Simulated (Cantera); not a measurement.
Cantera with NASA thermochemical tables; ideal gases at 1 bar, condensed phases pure. Values are per mole of reaction as written; species without (g) are pure solids or liquids, kept so even where they would boil at 1 bar.

Cr2O3 + NO(g) → 2 O2(g) + Cr2N, with ΔH° = 918.2 kJ and ΔS° = 184.5 J/K at 300 K.

**Question.** How far is the shortcut ΔG° ≈ ΔH°(300 K) − T·ΔS°(300 K) from the full temperature-dependent value at 350, 450, 550, 650, 750 K?

**Answer.** 
```tsv
T (K)	shortcut (kJ)	full (kJ)	difference (kJ)	difference in log10 K
350	853.7	853.8	-0.1	0.01
450	835.2	835.8	-0.6	0.07
550	816.8	818.1	-1.3	0.12
650	798.3	800.4	-2.1	0.17
750	779.9	782.9	-3.1	0.21
```
The shortcut ignores the heat-capacity change of the reaction.
